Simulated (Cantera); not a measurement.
Cantera run, input and output.

```python
import numpy as np
import cantera as ct

gas = ct.Solution("gri30.yaml")


def delay(T, t_max=10):
    gas.TPX = T, 2200000, {'C2H4': 1, 'O2': 2.31, 'N2': 8.68}
    reactor = ct.IdealGasReactor(gas, clone=False)
    net = ct.ReactorNet([reactor])
    net.rtol, net.atol = 1e-8, 1e-16
    while net.time < t_max:
        t_old, T_old = net.time, reactor.T
        net.step()
        if reactor.T > T + 400:  # ignition: a rise of 400 K
            return t_old + (T + 400 - T_old) / (reactor.T - T_old) * (net.time - t_old)
    return np.nan


taus = []
for T in [1198, 1248, 1298, 1348, 1398, 1448, 1498, 1548, 1598, 1648]:
    taus.append(delay(T))
    print(f"T0 = {T:6g} K   tau = {taus[-1]:.4e} s")
```

Output:

```
T0 =   1198 K   tau = 1.0302e-03 s
T0 =   1248 K   tau = 3.5096e-04 s
T0 =   1298 K   tau = 1.2157e-04 s
T0 =   1348 K   tau = 4.5469e-05 s
T0 =   1398 K   tau = 1.8447e-05 s
T0 =   1448 K   tau = 8.1811e-06 s
T0 =   1498 K   tau = 4.1745e-06 s
T0 =   1548 K   tau = 2.5041e-06 s
T0 =   1598 K   tau = 1.6979e-06 s
T0 =   1648 K   tau = 1.2476e-06 s
```

Cantera simulation using GRI-Mech 3.0 (53 species, 325 reactions); the numbers are that mechanism's predictions, not measurements. GRI-Mech 3.0 was tuned for natural gas; its chemistry of ethylene as a main component is partial and can be far from experiment. The pressure lies above the range GRI-Mech 3.0 was tuned for (to about 10 atm).
